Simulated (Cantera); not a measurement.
A Cantera script and what it prints.

```python
import numpy as np
import cantera as ct

gas_names = """
    C CF CF2 CF3 CF4 CH CHF3 CH2 CH2F2 CH3 CH3F CH4 C2 C2F2 C2F4 C2H C2HF C2H2,acetylene C2H2,vinylidene
    C2H3,vinyl C2H4 C2H5 C2H6 C3 C3H3,propargyl C3H4,allene C3H4,propyne C3H4,cyclo- C3H5,allyl
    C3H6,propylene C3H6,cyclo- C3H7,n-propyl C3H7,i-propyl C3H8 C4 C4H2 C4H4,1,3-cyclo- C4H6,butadiene
    C4H6,2-butyne C4H6,cyclo- C4H8,1-butene C4H8,cis2-buten C4H8,tr2-butene C4H8,isobutene C4H8,cyclo-
    C4H9,n-butyl C4H9,i-butyl C4H9,s-butyl C4H9,t-butyl C4H10,isobutane C4H10,n-butane C5 C5H6,1,3cyclo-
    C5H8,cyclo- C5H10,1-pentene C5H10,cyclo- C5H11,pentyl C5H11,t-pentyl C5H12,n-pentane C5H12,i-pentane
    CH3C(CH3)2CH3 C6H2 C6H5,phenyl C6H6 C6H10,cyclo- C6H12,1-hexene C6H12,cyclo- C6H13,n-hexyl
    C7H7,benzyl C7H8 C7H14,1-heptene C7H15,n-heptyl C7H16,n-heptane C8H8,styrene C8H10,ethylbenz
    C8H16,1-octene C8H17,n-octyl C8H18,isooctane C8H18,n-octane C9H19,n-nonyl C10H8,naphthale
    C10H21,n-decyl C12H9,o-bipheny C12H10,bipheny F F2 H HF H2 H2F2 H3F3 H4F4 H5F5 H6F6 H7F7
""".split()
cond_names = """
    C(gr) C6H6(L) C7H8(L) C8H18(L),n-octa
""".split()


def load(file, names, dense=False):
    # The tables refer to 1 bar. Condensed volumes are neglected.
    table = {s.name: s for s in ct.Species.list_from_file(file)}
    out = []
    for n in names:
        d = dict(table[n].input_data)
        d["thermo"] = dict(d["thermo"], **{"reference-pressure": 1e5})
        if dense:
            d["equation-of-state"] = {"model": "constant-volume", "density": "1e6 g/cm^3"}
        out.append(ct.Species.from_dict(d))
    return out


gas = ct.Solution(thermo="ideal-gas", species=load("nasa_gas.yaml", gas_names))
cond = {s.name: ct.Solution(thermo="fixed-stoichiometry", species=[s], name=s.name)
        for s in load("nasa_condensed.yaml", cond_names, dense=True)}
atoms = {
    'C2F6': {'C': 2, 'F': 6},
    'H2': {'H': 2},
}
top_T = {'C(gr)': 4500}  # K; cautious upper limits of use, not melting points


def equilibrate(T, P, feed):
    n = {}
    for name, mol in feed.items():
        for a, k in atoms[name].items():
            n[a] = n.get(a, 0.0) + k * mol
    gas.TPX = T, P, n
    mass = sum(n.values()) * gas.mean_molecular_weight
    gas.equilibrate("TP")
    valid = [c for c in cond.values() if c.min_temp <= T <= top_T.get(c.name, c.max_temp)]
    mix = ct.Mixture([(gas, mass / gas.mean_molecular_weight)] + [(c, 0.0) for c in valid])
    mix.T, mix.P = T, P
    mix.equilibrate("TP", solver="vcs", rtol=1e-11, max_steps=5000)
    return mix


results = []
feed = {'C2F6': 1, 'H2': 5.7}  # mol
T = 1298.15  # K
P = 11000  # Pa
mix = equilibrate(T, P, feed)
results.append((T, P, feed, dict(zip(mix.species_names, mix.species_moles))))
print(gas.report(threshold=0.001))
for i in range(1, mix.n_phases):
    print(f"{mix.phase(i).name:16s} {mix.phase_moles(i):12.5e} mol")
```

It prints:

```
       temperature   1298.2 K
          pressure   11000 Pa
           density   0.014702 kg/m^3
  mean mol. weight   14.425 kg/kmol
   phase of matter   gas

                          1 kg             1 kmol
                     ---------------   ---------------
          enthalpy       -1.0962e+07       -1.5813e+08  J
   internal energy        -1.171e+07       -1.6893e+08  J
           entropy             15769        2.2748e+05  J/K
    Gibbs function       -3.1433e+07       -4.5343e+08  J
 heat capacity c_p            2182.7             31487  J/K
 heat capacity c_v            1606.3             23172  J/K

                      mass frac. Y      mole frac. X     chem. pot. / RT
                     ---------------   ---------------   ---------------
                HF           0.95655           0.68971           -51.203
                H2          0.043352            0.3102            -21.57
     [  +93 minor]        9.6789e-05        8.7189e-05

C(gr)             1.99926e+00 mol
```

Cantera equilibrium calculation (NASA polynomials, part measured and part estimated; ideal gas, pure solids and liquids). The feed counts by its element totals alone.
